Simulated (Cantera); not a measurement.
Standard-state values (1 bar) from the NASA 1993 polynomials, evaluated with Cantera. Values are per mole of reaction as written; species without (g) are pure solids or liquids, kept so even where they would boil at 1 bar.

Question: Between 300 and 1150 K, where is each reaction favourable under standard conditions?
- Cs + OH(g) = CsOH

Answer: 
- Cs + OH(g) = CsOH: ΔG° is -405 kJ at 300 K and -281 kJ at 1150 K; it stays negative (K > 1). ΔH° is -429 kJ and ΔS° -129 J/K at 1150 K.
